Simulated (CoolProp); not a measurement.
The fluid at 390.48 K and 0.288 MPa is throttled through a valve to 0.16 MPa with no heat exchange. The same conditions are run with several fluids, on thermodynamics alone (safety and materials aside).

Model: reference Helmholtz-energy equation of state of each fluid (n-nonane: Lemmon 2006; n-decane: Lemmon 2006; n-dodecane: Lemmon 2004; toluene: Lemmon 2006; dodecamethylpentasiloxane (MD3M): Thol 2019), in CoolProp.

| fluid | final density (kg/m³) |
|---|---|
| n-nonane | 639 |
| n-decane | 653 |
| n-dodecane | 677 |
| toluene | 772 |
| dodecamethylpentasiloxane (MD3M) | 780 |
